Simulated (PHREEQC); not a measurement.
Predominance of Mn at 25 °C: total Mn 0.0005 mol/kgw, Br 0.00011, in an inert sodium salt; pH is set by adding NaOH or an inert acid, and the ionic strength runs from 0.0038 to 0.14 mol/kgw over the map. No CO2 enters from the air. The second axis is pe, inside the stability field of water, with full redox equilibrium. Only these solids could form: Pyrochroite, Pyrolusite, Manganite, Hausmannite, Bixbyite.  Each point names the form that holds most of the Mn.

Model: ion-association model, wateq4f.dat, run in PHREEQC.

Problem. At pe = 15.5, how does the predominant form change with pH (grid from 1 to 4, step 1)?

Solution. Mn+2 at pH 1 to 3; Pyrolusite (solid) at pH 4.

Problem. At pe = 3.5, how does the predominant form change with pH (grid from 1 to 13, step 1)?

Solution. Mn+2 at pH 1 to 8; Hausmannite (solid) at pH 9 to 11; Bixbyite (solid) at pH 12; Pyrolusite (solid) at pH 13.

Phases and species missing from the database can't appear, and slow reactions may keep a real system off this map.  Bromine and chlorine redox is not in the database.
